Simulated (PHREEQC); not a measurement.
A solution holds 7.9 mmol/kgw NH4HF2, 11 mmol/kgw H2SiF6 and 3 mmol/kgw HBF4, at 3 °C. Closed to the air; pH follows from the charge balance.

Equilibrium calculation in PHREEQC: ion-association model, phreeqc.dat.

Q: Give the saturation index SI = log(IAP/K) of Chalcedony (SiO2), SiO2(a) (SiO2), Quartz (SiO2), before anything precipitates. Which could form?

A: Chalcedony -4.10; SiO2(a) -5.02; Quartz -3.60. All of them are undersaturated. (pH 1.80.)

At this temperature some constants are extrapolated from 25 °C, and those without enthalpy data are left unchanged. SiF6-2 is the database's only silicon fluoride. Real BF4- forms and hydrolyses slowly; the run takes it at equilibrium.
